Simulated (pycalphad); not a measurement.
Invariant reactions of Al-Cr

Source of the numbers: pycalphad with the COST 507 light-alloy database (1999); pressure 1 atm. The database dates from 1999; later assessments differ in places, in temperatures and in the compounds included. Kinetics are ignored, which matters at the lower temperatures.

| type | reaction on cooling | T (K) | Cr in phase 1 (wt.%) | Cr in phase 2 (wt.%) | Cr in phase 3 (wt.%) |
|---|---|---|---|---|---|
| peritectic | liquid + bcc → AL8CR5_H | 1597.0 | 54.5 | 54.6 | 70.8 |
| peritectic | liquid + AL8CR5_H → AL9CR4_H | 1443.1 | 35.8 | 46.1 | 54.6 |
| peritectic | liquid + AL9CR4_L → AL4CR | 1298.1 | 23.4 | 32.5 | 46.1 |
| peritectic | liquid + AL4CR → AL11CR2 | 1214.6 | 12.0 | 25.9 | 32.5 |
| eutectoid | bcc → AL8CR5_L + ALCR2 | 1139.3 | 54.6 | 76.9 | 79.4 |
| peritectic | liquid + AL13CR2 → fcc | 934.8 | 0.29 | 0.67 | 22.9 |

Phases 1 to 3 are ordered by rising Cr content. The map covers 500 K to 2400 K; reactions that its mapper missed or could not classify are not listed.

Database names, with the compositions (at.%) that they take in these runs: AL8CR5_H: Al 62 Cr 38; AL9CR4_H: Al 69 Cr 31; AL8CR5_L: Al 62 Cr 38; AL9CR4_L: Al 69 Cr 31; AL4CR: Al 80 Cr 20; AL11CR2: Al 85 Cr 15; ALCR2: Cr 67 Al 33; AL13CR2: Al 87 Cr 13.
